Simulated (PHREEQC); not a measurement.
Part of a PHREEQC output (ion-association model, wateq4f.dat) (species under 1e-09 mol/kgw left out):

```
Initial solution 1.

-----------------------------Solution composition------------------------------

	Elements           Molality       Moles

	Cl                9.190e-03   9.190e-03
	Cu(2)             1.600e-02   1.600e-02
	Fe(3)             7.300e-04   7.300e-04
	N(5)              3.200e-02   3.200e-02

----------------------------Description of solution----------------------------

                                       pH  =   2.195      Charge balance
                                       pe  =   4.000
                        Activity of water  =   0.999
                 Ionic strength (mol/kgw)  =   5.663e-02
                       Mass of water (kg)  =   1.000e+00
                 Total alkalinity (eq/kg)  =  -8.460e-03
                       Temperature (°C)  =  62.00
                  Electrical balance (eq)  =  -8.633e-18
 Percent error, 100*(Cat-|An|)/(Cat+|An|)  =  -0.00
                               Iterations  =  13
                                  Total H  = 1.110206e+02
                                  Total O  = 5.560281e+01

----------------------------Distribution of species----------------------------

                                               Log       Log       Log    mole V
   Species          Molality    Activity  Molality  Activity     Gamma  cm³/mol

   H+              7.595e-03   6.376e-03    -2.119    -2.195    -0.076      0.00
   H2O             5.551e+01   9.989e-01     1.744    -0.000     0.000     18.34
Cl            9.190e-03
   Cl-             8.384e-03   6.642e-03    -2.077    -2.178    -0.101     (0)
   CuCl+           7.603e-04   6.054e-04    -3.119    -3.218    -0.099     (0)
   FeCl+2          3.923e-05   1.661e-05    -4.406    -4.780    -0.373     (0)
   CuCl2           3.042e-06   3.082e-06    -5.517    -5.511     0.006     (0)
   FeCl2+          2.166e-07   1.736e-07    -6.664    -6.760    -0.096     (0)
Cu(2)         1.600e-02
   Cu+2            1.524e-02   6.758e-03    -1.817    -2.170    -0.353     (0)
   CuCl+           7.603e-04   6.054e-04    -3.119    -3.218    -0.099     (0)
   CuCl2           3.042e-06   3.082e-06    -5.517    -5.511     0.006     (0)
   CuOH+           1.330e-08   1.059e-08    -7.876    -7.975    -0.099     (0)
   Cu2(OH)2+2      3.120e-09   1.288e-09    -8.506    -8.890    -0.384     (0)
Fe(3)         7.300e-04
   FeOH+2          4.839e-04   2.049e-04    -3.315    -3.688    -0.373     (0)
   Fe+3            1.409e-04   2.918e-05    -3.851    -4.535    -0.684     (0)
   Fe(OH)2+        4.570e-05   3.704e-05    -4.340    -4.431    -0.091     (0)
   FeCl+2          3.923e-05   1.661e-05    -4.406    -4.780    -0.373     (0)
   Fe2(OH)2+4      9.991e-06   2.900e-07    -5.000    -6.538    -1.537     (0)
   FeCl2+          2.166e-07   1.736e-07    -6.664    -6.760    -0.096     (0)
   Fe3(OH)4+5      2.716e-08   1.077e-10    -7.566    -9.968    -2.402     (0)
   Fe(OH)3         3.098e-09   3.138e-09    -8.509    -8.503     0.006     (0)
N(5)          3.200e-02
   NO3-            3.200e-02   2.511e-02    -1.495    -1.600    -0.105     (0)

------------------------------Saturation indices-------------------------------

  Phase               SI** log IAP   log K(335 K,   1 atm)

  Atacamite        -5.76      0.07    5.83  Cu2(OH)3Cl
  Cu(OH)2          -5.19      2.22    7.41  Cu(OH)2
  Cu2(OH)3NO3      -7.19      0.64    7.84  Cu2(OH)3NO3
  Fe(OH)2.7Cl.3     3.78      0.74   -3.04  Fe(OH)2.7Cl0.3
  Fe(OH)3(a)       -2.84      2.05    4.89  Fe(OH)3
  Goethite          4.22      2.05   -2.17  FeOOH
  H2(g)           -12.39    -15.68   -3.29  H2
  H2O(g)           -0.66     -0.00    0.66  H2O
  Hematite         10.61      4.10   -6.50  Fe2O3
  Maghemite        -2.28      4.10    6.39  Fe2O3
  Melanothallite   -9.26     -6.53    2.73  CuCl2
  O2(g)           -47.32    -50.39   -3.07  O2
  Tenorite         -4.17      2.22    6.39  CuO

**For a gas, SI = log10(fugacity). Fugacity = pressure * phi / 1 atm.
  For ideal gases, phi = 1.
```

Task: What share of the Fe does its main species hold, and what mean charge does dissolved Fe carry?

Result: FeOH+2 holds 66 % of the Fe; over all its species the charge per Fe is 2.13.

No solid was allowed to form. Saturation is exceeded, for instance for Hematite (slow to form), Goethite (slow to form); the values hold only as long as no solid forms. Complexes and solids missing from the database can't appear. Constants without temperature data keep their 25 °C values here. Rows of some solids may be left out of the saturation table. The pe isn't typed and stays at its default of 4, so the indices of metals, sulfur and redox gases mean little. Solids whose constants lack an enthalpy keep their 25 °C log K in the table.
